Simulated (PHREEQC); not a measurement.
0.46 mol of Quartz (SiO2) reacts with 1 kg of water at 25 °C by the database's rate law, with 0.51 m² per mol, salt factor 1. Oxygen is held at 0.21 atm. No CO2 enters from the air. No other solid was allowed to form.

The numbers come from PHREEQC with the ion-association model, phreeqc.dat.

```tsv
time (s)	dissolved Si (mol/kgw)	SI of Quartz
625000	2.98e-9	-4.55
1250000	5.96e-9	-4.25
1880000	8.94e-9	-4.07
2500000	1.19e-8	-3.94
3120000	1.49e-8	-3.85
3750000	1.79e-8	-3.77
4380000	2.09e-8	-3.70
5000000	2.38e-8	-3.64
5620000	2.68e-8	-3.59
6250000	2.98e-8	-3.55
6880000	3.28e-8	-3.50
7500000	3.57e-8	-3.47
8120000	3.87e-8	-3.43
8750000	4.17e-8	-3.40
9380000	4.47e-8	-3.37
1.00e7	4.77e-8	-3.34
```

Complexes and solids missing from the database can't appear.
